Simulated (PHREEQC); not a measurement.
Synthetic water in mg/L, 25 °C, pH 5.94, pe 11.3:

```tsv
constituent	mg/L
Na	3.87
K	0.541
Ca	1.16
Mg	2.85
Cl	6.29
S(6) as SO4	5.64
Alkalinity as HCO3	10.3
F	0.126
Ba	0.41
```

Valence states are taken as typed.

Equilibrium calculation in PHREEQC: ion-association model, wateq4f.dat.

No solid was allowed to form.

Problem. What charge-balance error does the model give?

Solution. charge-balance error 1.1 %.

Problem. In which forms is Mg present?

Solution. Mg+2 99 %, MgSO4 1.0 % of the Mg.

Saturation is exceeded, for instance for Barite; the values hold only as long as no solid forms.
